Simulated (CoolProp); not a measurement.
The fluid at 293.15 K and 0.59 MPa is throttled through a valve to 0.201 MPa with no heat exchange. The same conditions are run with several fluids, on thermodynamics alone (safety and materials aside).

Model: reference Helmholtz-energy equation of state of each fluid (sulfur dioxide: Gao 2016; R245fa: Akasaka 2015; c-C4F8 (RC318): Platzer 1990; R1336mzz(E): Akasaka 2023; acetone: Lemmon 2006), in CoolProp. The equations of Platzer and Polt are older, rougher fits.

| fluid | temperature change (K) | final phase | final density (kg/m³) |
|---|---|---|---|
| sulfur dioxide | -13.6 | two-phase, vapour fraction 0.050 | 107 |
| R245fa | +0.1 | liquid | 1350 |
| c-C4F8 (RC318) | -8.1 | two-phase, vapour fraction 0.081 | 199 |
| R1336mzz(E) | +0.1 | liquid | 1340 |
| acetone | +0.1 | liquid | 790 |
